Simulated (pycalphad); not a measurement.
Source of the numbers: pycalphad with the COST 507 light-alloy database (1999); pressure 1 atm. The data set is of 1999 and partly superseded. Phase fractions are per mole of atoms. Kinetics are ignored, which matters at the lower temperatures.

Question: Give the equilibrium state of Mg-1.09Si-0.93Cu (at.%) at 400 K.

Answer: hcp, fraction 0.939, with <0.01 Si, <0.01 Cu at.%; MG2SI, fraction 0.033, with 33.3 Si, no Cu at.%; CUMG2, fraction 0.028, with no Si, 33.3 Cu at.%.

Question: Give the equilibrium state of Mg-1.09Si-0.93Cu (at.%) at 800 K.

Answer: 
```
T = 800.00 K, P = 101325 Pa, N = 1 mol of atoms
G = -34546 J/mol, H = 13577 J/mol, S = 60.15 J/(mol K)  (SER reference)
chemical potentials (J/mol): Mg -33763, Si -78659, Cu -65430
phase             fraction      x(Mg)      x(Si)      x(Cu)
HCP_A3              0.8987     0.9996   3.64e-06    0.00038
LIQUID              0.0722     0.8594     0.0164     0.1242
MG2SI               0.0291     0.6667     0.3333       none
```

Database names, with the compositions (at.%) that they take in these runs: MG2SI: Mg 67 Si 33; CUMG2: Mg 67 Cu 33. HCP_A3 is hcp. An entry "none" or "no" means that the model of the phase leaves that element out.
